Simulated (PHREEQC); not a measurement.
Dissolve 0.53 mmol/kgw Ag2SO4, 0.11 mmol/kgw HNO3, 1.4 mmol/kgw Zn(NO3)2 and 0.017 mmol/kgw Cu(NO3)2 at 90 °C. Closed to the air; pH follows from the charge balance.

The numbers come from PHREEQC with the ion-association model, wateq4f.dat.

Problem. Give the saturation index SI = log(IAP/K) of Zincite(c) (ZnO), Cu(OH)2 (Cu(OH)2), Tenorite (CuO), Goslarite (ZnSO4:7H2O), before anything precipitates. Which could form?

Solution. Zincite(c) -3.20; Cu(OH)2 -3.48; Tenorite -2.46; Goslarite -5.05. All of them are undersaturated. (pH 4.05.)

Constants without temperature data keep their 25 °C values here.

A positive SI says that a solid can form, not how fast.
